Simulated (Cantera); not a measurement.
Charge: 1 mol CH3SiCl3, 0.081 mol C2H4, a varied amount of H2, held at 0.00350 bar.

These are equilibrium values from Cantera (NASA tables, ideal gas, pure condensed phases), not measurements of a reactor. Candidate condensed phases: C, C6H6, C7H8, C8H18, Si, SiC; 109 gas species. The feed counts by its element totals alone. The tables' values for SiCl3 are old estimates. Rates play no part.

**Question.** What condenses at these points (T in K, n(H2) in mol): (2623, 37); (1123, 37); (1423, 15); (2473, 56); (2173, 15); (2323, 15)?

**Answer.** 
```json
[
 {"T (K)": "2623", "n(H2) in mol": "37", "condensed phases": "gas only", "Si condensed (%)": "0.0"},
 {"T (K)": "1123", "n(H2) in mol": "37", "condensed phases": "C + SiC", "Si condensed (%)": "99.9"},
 {"T (K)": "1423", "n(H2) in mol": "15", "condensed phases": "C + SiC", "Si condensed (%)": "99.0"},
 {"T (K)": "2473", "n(H2) in mol": "56", "condensed phases": "gas only", "Si condensed (%)": "0.0"},
 {"T (K)": "2173", "n(H2) in mol": "15", "condensed phases": "C + SiC", "Si condensed (%)": "70.2"},
 {"T (K)": "2323", "n(H2) in mol": "15", "condensed phases": "C", "Si condensed (%)": "0.0"}
]
```
